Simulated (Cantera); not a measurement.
Cantera with NASA thermochemical tables; ideal gases at 1 bar, condensed phases pure. Values are per mole of reaction as written; species without (g) are pure solids or liquids, kept so even where they would boil at 1 bar.

CS₂(g) + 4 K(g) → 2 K₂S + C

| T (K) | ΔH° (kJ) | ΔS° (J/K) | ΔG° (kJ) | log10 K | condensed phases |
|---|---|---|---|---|---|
| 300 | ___ | ___ | ___ | ___ | K₂S(s), C(graphite) |
| 798 | -1205.8 | -605.2 | -722.8 | 47.31 | K₂S(s), C(graphite) |
| 873 | -1201.2 | -599.7 | -677.6 | 40.54 | K₂S(s), C(graphite) |
| 948 | -1193.9 | -591.7 | -632.9 | 34.87 | K₂S(s), C(graphite) |
| 1023 | -1180.9 | -578.6 | -589.0 | 30.07 | K₂S(s), C(graphite) |
| 1098 | ___ | ___ | ___ | ___ | K₂S(s), C(graphite) |
| 1173 | ___ | ___ | ___ | ___ | K₂S(s), C(graphite) |
| 1248 | -1109.3 | -517.0 | -464.2 | 19.43 | K₂S(l), C(graphite) |
| 1323 | -1103.3 | -512.2 | -425.6 | 16.80 | K₂S(l), C(graphite) |
| 1398 | -1097.2 | -507.8 | -387.3 | 14.47 | K₂S(l), C(graphite) |
| 1473 | ___ | ___ | ___ | ___ | K₂S(l), C(graphite) |
| 1548 | -1085.0 | -499.5 | -311.8 | 10.52 | K₂S(l), C(graphite) |

Problem. Fill in the missing entries.

Solution. 
- 300, ΔH° (kJ): -1226.0
- 300, ΔS° (J/K): -642.9
- 300, ΔG° (kJ): -1033.1
- 300, log10 K: 179.88
- 1098, ΔH° (kJ): -1163.7
- 1098, ΔS° (J/K): -562.4
- 1098, ΔG° (kJ): -546.3
- 1098, log10 K: 25.99
- 1173, ΔH° (kJ): -1151.5
- 1173, ΔS° (J/K): -551.5
- 1173, ΔG° (kJ): -504.5
- 1173, log10 K: 22.47
- 1473, ΔH° (kJ): -1091.1
- 1473, ΔS° (J/K): -503.5
- 1473, ΔG° (kJ): -349.4
- 1473, log10 K: 12.39
